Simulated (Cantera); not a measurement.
**Silicon carbide growth: SiCl4 + C3H8 + H2**

Feed: 1 mol SiCl4, 0.27 mol C3H8, a varied amount of H2, held at 7.50 Torr.

Equilibrium computed with Cantera from the NASA thermochemical tables; the gas is ideal and each condensed phase is pure. Candidate condensed phases: C, C6H6, C7H8, C8H18, Si, SiC; 109 gas species. The tables' values for SiCl3 are old estimates. Kinetics and transport are ignored.

Map the stable condensed phases over T = 998, 1048, 1098, 1148, 1198, 1248, 1298, 1348, 1398, 1448, 1498 K and n(H2) in mol = 2.4, 3.2, 4.5, 6.1, 8.4, 12, 16, 22, 30.


```
T in K \ n(H2) in mol
         2.4 3.2 4.5 6.1 8.4  12  16  22  30
   1498    A   B   B   B   B   B   B   B   B
   1448    A   B   B   B   B   B   B   B   B
   1398    A   B   B   B   B   B   B   B   B
   1348    A   B   B   B   B   B   B   B   B
   1298    A   A   B   B   B   B   B   B   B
   1248    A   A   B   B   B   B   B   B   B
   1198    A   A   A   B   B   B   B   B   B
   1148    A   A   A   A   B   B   B   B   B
   1098    A   A   A   A   A   B   B   B   B
   1048    A   A   A   A   A   A   B   B   B
    998    A   A   A   A   A   A   A   B   B
```
A: C + SiC; B: SiC.
